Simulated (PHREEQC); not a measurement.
Part of a PHREEQC output (ion-association model, wateq4f.dat) (species under 1e-09 mol/kgw left out):

```
Initial solution 1.

-----------------------------Solution composition------------------------------

	Elements           Molality       Moles

	Cu(2)             8.600e-04   8.600e-04
	N(5)              4.032e-02   4.032e-02
	Na                3.000e-02   3.000e-02
	Pb                4.300e-03   4.300e-03

----------------------------Description of solution----------------------------

                                       pH  =   5.158      Charge balance
                                       pe  =   4.000
                        Activity of water  =   0.999
                 Ionic strength (mol/kgw)  =   4.364e-02
                       Mass of water (kg)  =   1.000e+00
                 Total alkalinity (eq/kg)  =   3.503e-17
                       Temperature (°C)  =  25.00
                  Electrical balance (eq)  =   4.913e-16
 Percent error, 100*(Cat-|An|)/(Cat+|An|)  =   0.00
                               Iterations  =  11
                                  Total H  = 1.110124e+02
                                  Total O  = 5.562718e+01

----------------------------Distribution of species----------------------------

                                               Log       Log       Log    mole V
   Species          Molality    Activity  Molality  Activity     Gamma  cm³/mol

   H+              8.080e-06   6.943e-06    -5.093    -5.158    -0.066      0.00
   OH-             1.755e-09   1.440e-09    -8.756    -8.842    -0.086     (0)
   H2O             5.551e+01   9.987e-01     1.744    -0.001     0.000     18.07
Cu(2)         8.600e-04
   Cu+2            8.584e-04   4.283e-04    -3.066    -3.368    -0.302     (0)
   CuOH+           7.469e-07   6.161e-07    -6.127    -6.210    -0.084     (0)
   Cu2(OH)2+2      3.517e-07   1.661e-07    -6.454    -6.780    -0.326     (0)
   Cu(OH)2         1.833e-07   1.852e-07    -6.737    -6.732     0.004     (0)
N(5)          4.032e-02
   NO3-            3.940e-02   3.215e-02    -1.404    -1.493    -0.088     (0)
   PbNO3+          9.151e-04   7.586e-04    -3.039    -3.120    -0.081     (0)
Na            3.000e-02
   Na+             3.000e-02   2.493e-02    -1.523    -1.603    -0.080     (0)
Pb            4.300e-03
   Pb+2            3.378e-03   1.595e-03    -2.471    -2.797    -0.326     (0)
   PbNO3+          9.151e-04   7.586e-04    -3.039    -3.120    -0.081     (0)
   PbOH+           5.397e-06   4.474e-06    -5.268    -5.349    -0.081     (0)
   Pb2OH+3         8.642e-07   1.598e-07    -6.063    -6.797    -0.733     (0)

------------------------------Saturation indices-------------------------------

  Phase               SI** log IAP   log K(298 K,   1 atm)

  Cu(OH)2          -1.69      6.95    8.64  Cu(OH)2
  Cu2(OH)3NO3      -2.00      7.24    9.24  Cu2(OH)3NO3
  H2(g)           -18.32    -21.47   -3.15  H2
  H2O(g)           -1.51     -0.00    1.51  H2O
  Litharge         -5.20      7.52   12.72  PbO
  Massicot         -5.39      7.52   12.91  PbO
  Minium          -32.82     40.87   73.69  Pb3O4
  O2(g)           -46.55    -49.45   -2.89  O2
  Pb(OH)2          -0.63      7.52    8.15  Pb(OH)2
  Pb2O(OH)2       -11.16     15.04   26.20  PbO:Pb(OH)2
  Pb2O3           -27.69     33.35   61.04  Pb2O3
  PbMetal         -15.07    -10.80    4.27  Pb
  PbO:0.3H2O       -5.46      7.52   12.98  PbO:0.33H2O
  Plattnerite     -23.46     25.84   49.30  PbO2
  Tenorite         -0.67      6.95    7.62  CuO

**For a gas, SI = log10(fugacity). Fugacity = pressure * phi / 1 atm.
  For ideal gases, phi = 1.
```

### Question
What share of the Pb does its main species hold, and what mean charge does dissolved Pb carry?

### Answer
Pb+2 holds 79 % of the Pb; over all its species the charge per Pb is 1.79.

This is a speciation only: nothing precipitates in the calculation. Rows of some solids may be left out of the saturation table. The pe isn't typed and stays at its default of 4, so the indices of metals, sulfur and redox gases mean little.
